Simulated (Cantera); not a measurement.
A perfectly stirred reactor is fed with 1.25 % C₂H₄, 2.69 % O₂, 96.1 % N₂, at 10.0 bar; it is held at 1550 K, and followed from long to short residence time.

Computed with Cantera and GRI-Mech 3.0 (53 species, 325 reactions). GRI-Mech 3.0 was tuned for natural gas; its chemistry of ethylene as a main component is partial and can be far from experiment. The temperature is held fixed by assumption; the heat of reaction is taken as removed at once.

One state of this run: x C₂H₄ = 2.36e-5; x O₂ = 0.000101; x CH₂CO = 2.84e-6; x C₂H = 6.34e-10; x H₂O = 0.0180. x: mole fraction; the columns are a selection and need not sum to one.

Problem. Which value of τ (s) does it belong to?
A) 0.0023
B) 0.40
C) 2.2
D) 0.00041

Solution. C, 2.2
